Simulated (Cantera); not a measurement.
An isothermal, constant-pressure homogeneous reactor starts with 49.8 % CH4, 41.8 % CO2, 8.46 % N2, at 2073 K and 0.240 bar.

Cantera simulation using GRI-Mech 3.0 (53 species, 325 reactions); the numbers are that mechanism's predictions, not measurements.

x: mole fraction; the columns are a selection and need not sum to one.

| t (s) | x CH4 | x CO2 | x C2H | x O | x CH2CO | x CH2O |
|---|---|---|---|---|---|---|
| 0.000200 | 0.193 | 0.315 | 9.83e-6 | 4.84e-8 | 3.27e-5 | 0.000210 |
| 0.000632 | 0.0618 | 0.198 | 1.75e-5 | 8.35e-8 | 0.000121 | 6.24e-5 |
| 0.00200 | 0.0136 | 0.0672 | 2.53e-5 | 2.26e-7 | 0.000222 | 2.09e-5 |
| 0.00632 | 0.00793 | 0.0272 | 1.99e-5 | 2.53e-7 | 0.000129 | 8.25e-6 |
| 0.0200 | 0.00508 | 0.0131 | 1.11e-5 | 1.64e-7 | 3.76e-5 | 2.00e-6 |
| 0.0632 | 0.00235 | 0.00395 | 5.85e-6 | 6.63e-8 | 6.87e-6 | 2.67e-7 |
| 0.200 | ? | ? | 3.96e-6 | ? | ? | ? |
| 0.632 | 0.000141 | 2.43e-6 | 3.76e-6 | 5.02e-11 | 6.63e-8 | 2.10e-8 |
| 2.00 | 0.000120 | 1.92e-7 | 3.76e-6 | 4.83e-12 | 5.49e-8 | 2.10e-8 |
| 6.32 | 0.000120 | 1.92e-7 | 3.75e-6 | 4.83e-12 | 5.49e-8 | 2.10e-8 |
| 20.0 | 0.000120 | 1.92e-7 | 3.74e-6 | 4.83e-12 | 5.48e-8 | 2.10e-8 |
| 63.2 | 0.000119 | 1.91e-7 | 3.69e-6 | 4.83e-12 | 5.45e-8 | 2.10e-8 |
| 200 | 0.000117 | 1.90e-7 | 3.56e-6 | 4.82e-12 | 5.35e-8 | 2.10e-8 |

Problem. Some entries are withheld; supply them.

Solution. 
- 0.200, x CH4: 0.000748
- 0.200, x CO2: 0.000456
- 0.200, x O: 8.97e-9
- 0.200, x CH2CO: 7.98e-7
- 0.200, x CH2O: 2.97e-8
